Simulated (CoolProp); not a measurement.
The fluid at 298.15 K and 0.522 MPa flows at 1.4 m/s in a round tube of 6 mm bore and 0.25 µm roughness, fully developed (64/Re and Nu = 3.66 if laminar; Colebrook and Gnielinski if turbulent). The same conditions are run with several fluids, on thermodynamics alone (safety and materials aside).

Model: reference Helmholtz-energy equation of state of each fluid (C3F8 (R218): Lemmon 2006; propylene: Lemmon 2013; CHF3 (R23): Penoncello 2003; normal hydrogen: Leachman 2009; R507A: Lemmon 2003), in CoolProp. Blends and air are pseudo-pure fits.

Q: Rank C3F8 (R218), propylene, CHF3 (R23), normal hydrogen, R507A by Reynolds number, highest first.

A: C3F8 (R218) (31000), R507A (15600), propylene (9410), CHF3 (R23) (8640), normal hydrogen (399)

```tsv
fluid	Darcy friction factor	pressure drop (Pa/m)	heat-transfer coefficient (W/(m² K))	mass flow (kg/h)
C3F8 (R218)	0.0234	173	167	6.43
propylene	0.0315	49.4	87.2	1.37
CHF3 (R23)	0.0322	80.7	66.0	2.19
normal hydrogen	0.160	11.1	114	0.0603
R507A	0.0276	103	107	3.26
```

Transport values come from each fluid's own correlations; those of C3F8 (R218), propylene are estimates that may be off by 10 % or more.
